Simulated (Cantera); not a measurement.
Cantera with NASA thermochemical tables; ideal gases at 1 bar, condensed phases pure. Values are per mole of reaction as written; species without (g) are pure solids or liquids, kept so even where they would boil at 1 bar.

### Question
Between 300 and 1150 K, where is each reaction favourable under standard conditions?
- 3 Cl2(g) + 6 KOH → 2 O3(g) + 6 HCl(g) + 6 K(g)

### Answer
- 3 Cl2(g) + 6 KOH → 2 O3(g) + 6 HCl(g) + 6 K(g): ΔG° is 2386 kJ at 300 K and 1378 kJ at 1150 K; it stays positive (K < 1). ΔH° is 2570 kJ and ΔS° 1037 J/K at 1150 K.
